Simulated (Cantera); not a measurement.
Input (Python, Cantera):

```python
import numpy as np
import cantera as ct

gas = ct.Solution("gri30.yaml")
gas.TPX = 1800, 101325, {'C2H4': 1, 'O2': 1.25, 'N2': 5}
reactor = ct.IdealGasReactor(gas, energy="on", clone=False)
net = ct.ReactorNet([reactor])
net.rtol, net.atol = 1e-08, 1e-16
show = ['C2H4', 'O2', 'CH3', 'OH', 'CO']
times = np.geomspace(4e-06, 0.5, 12)

steps = ct.SolutionArray(gas, extra=["t"])
rows = []
print(f"{'t/s':>10s}{'T/K':>9s}{'P/Pa':>11s}" + "".join(f"{s:>11s}" for s in show))
for t in times:
    while net.time < t:
        t_next = net.step()
        steps.append(gas.state, t=t_next)
    rows.append([np.interp(t, steps.t, y) for y in (steps.T, steps.P, *steps(*show).X.T)])
    print(f"{t:10.3e}{rows[-1][0]:9.1f}{rows[-1][1]:11.4g}" + "".join(f"{x:11.3e}" for x in rows[-1][2:]))
rate = np.gradient(steps.T, steps.t)
print("integrator steps:", len(steps.t))
if steps.T.max() > steps.T[0] + 200:
    print(f"time of steepest temperature rise: {steps.t[rate.argmax()]:.4e} s")
gas.TPX = 1800, 101325, {'C2H4': 1, 'O2': 1.25, 'N2': 5}
gas.equilibrate("UV")
print(f"equilibrium (UV): T = {gas.T:.1f} K  " + "  ".join(f"{s} {gas[s].X[0]:.3e}" for s in show))
```

Output:

```
       t/s      T/K       P/Pa       C2H4         O2        CH3         OH         CO
 4.000e-06   1798.6  1.013e+05  1.372e-01  1.721e-01  7.527e-05  8.930e-06  1.113e-04
 1.163e-05   2986.1  2.001e+05  1.588e-04  1.297e-02  3.981e-03  4.870e-03  1.570e-01
 3.379e-05   3165.8  2.245e+05  7.054e-09  2.836e-05  1.843e-05  2.719e-03  2.105e-01
 9.820e-05   3042.8  2.178e+05  2.420e-16  6.360e-05  4.106e-10  3.734e-03  2.095e-01
 2.854e-04   3016.7  2.163e+05  1.011e-16  7.609e-05  2.308e-10  4.004e-03  2.090e-01
 8.295e-04   3017.1  2.163e+05  9.888e-17  7.679e-05  2.271e-10  4.021e-03  2.090e-01
 2.411e-03   3017.1  2.163e+05  9.885e-17  7.680e-05  2.271e-10  4.021e-03  2.090e-01
 7.007e-03   3017.1  2.163e+05  9.885e-17  7.680e-05  2.271e-10  4.021e-03  2.090e-01
 2.037e-02   3017.1  2.163e+05  9.885e-17  7.680e-05  2.271e-10  4.021e-03  2.090e-01
 5.919e-02   3017.1  2.163e+05  9.885e-17  7.680e-05  2.271e-10  4.021e-03  2.090e-01
 1.720e-01   3017.1  2.163e+05  9.885e-17  7.680e-05  2.271e-10  4.021e-03  2.090e-01
 5.000e-01   3017.1  2.163e+05  9.885e-17  7.680e-05  2.271e-10  4.021e-03  2.090e-01
integrator steps: 1545
time of steepest temperature rise: 1.0871e-05 s
equilibrium (UV): T = 3017.1 K  C2H4 1.037e-16  O2 7.680e-05  CH3 2.461e-10  OH 4.021e-03  CO 2.090e-01
```

Computed with Cantera and GRI-Mech 3.0 (53 species, 325 reactions). GRI-Mech 3.0 was tuned for natural gas; its chemistry of ethylene as a main component is partial and can be far from experiment. Above 3000 K some thermodynamic fits are extrapolated.
